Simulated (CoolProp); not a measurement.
A single-stage vapour-compression cycle with the fluid: evaporating at 325.15 K (dew point), condensing at 365.15 K (bubble point), superheat 10 K, subcooling 2 K, compressor efficiency 0.6, no pressure losses. The same conditions are run with several fluids, on thermodynamics alone (safety and materials aside).

The numbers come from the reference Helmholtz-energy equation of state of each fluid (R1234ze(Z): Akasaka 2019; trans-2-butene: Lemmon 2005; n-pentane: Thol 2019; isopentane: Lemmon 2006; R142b: Lemmon 2006; R1336mzz(Z): McLinden 2020) in CoolProp.

```
fluid           cooling COP  pressure ratio  discharge temperature (K)  refrigerating effect (kJ/kg)  volumetric capacity (kJ/m³)
--------------  -----------  --------------  -------------------------  ----------------------------  ---------------------------
R1234ze(Z)             3.98            2.74                      384.4                           144                         2740
trans-2-butene         3.98            2.52                      383.0                           270                         3100
n-pentane              4.09            2.91                      374.5                           266                         1240
isopentane             4.03            2.78                      373.0                           246                         1490
R142b                  3.83            2.47                      385.6                           136                         4090
R1336mzz(Z)            3.96            3.05                      372.8                           115                         1390
```
